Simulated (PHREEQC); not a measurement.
Make-up at 44 °C: 0.45 mmol/kgw H3AsO3. It is in equilibrium with CO2 at log p = 0 (atm). Otherwise closed; pH follows from the charge balance.

All values are PHREEQC results (ion-association model, wateq4f.dat), not measurements.

This is a speciation only: nothing precipitates in the calculation.

Q: Predict the pH, ionic strength.

A: pH 3.98; ionic strength 0.000107 mol/kgw.

Species that the database lacks are ignored. At this temperature some constants are extrapolated from 25 °C, and those without enthalpy data are left unchanged.
